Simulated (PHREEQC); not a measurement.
# Geothermal or formation water

Synthetic water in mg/kgw, 45 °C, pH 6.82:

```csv
constituent,mg/kgw
Na,6070
K,860
Ca,442
Mg,2600
Cl,17100
S(6) as SO4,2820
Alkalinity as HCO3,43.3
B,0.82
Ba,2.75
Sr,75.2
```

Valence states are taken as typed.

Model: Pitzer model, pitzer.dat, run in PHREEQC.

No solid was allowed to form.

### Question
What activity of water, charge-balance error, density does the model give?

### Answer
activity of water 0.985; charge-balance error -1.7 %; density 1.012 g/cm³.

### Question
In which forms is C present?

### Answer
HCO3- 86 %, CO2 13 %, MgCO3 0.6 % of the C.

Examples of supersaturated solids here: Barite, Celestite. Others may be too. At this temperature some constants are extrapolated from 25 °C, and those without enthalpy data are left unchanged.
